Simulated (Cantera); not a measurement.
# Reactions in the system C-H-Si

Cantera with NASA thermochemical tables; ideal gases at 1 bar, condensed phases pure. Values are per mole of reaction as written; species without (g) are pure solids or liquids, kept so even where they would boil at 1 bar.

5 SiC₂(g) + 2 SiH₄(g) = C₃H₈(g) + 7 SiC

```
T (K)  ΔH° (kJ)  ΔS° (J/K)  ΔG° (kJ)  log10 K
-----  --------  ---------  --------  -------
300     -3761.2    -1206.7   -3399.2   591.85
2475    -3626.1    -1122.2    -848.8    17.91
2575    -3616.8    -1118.4    -736.8    14.95
2675    -3607.4    -1114.9    -625.1    12.21
2775    -3598.1    -1111.5    -513.8     9.67
2875    -3588.9    -1108.2    -402.8     7.32
2975    -3579.8    -1105.1    -292.2     5.13
```
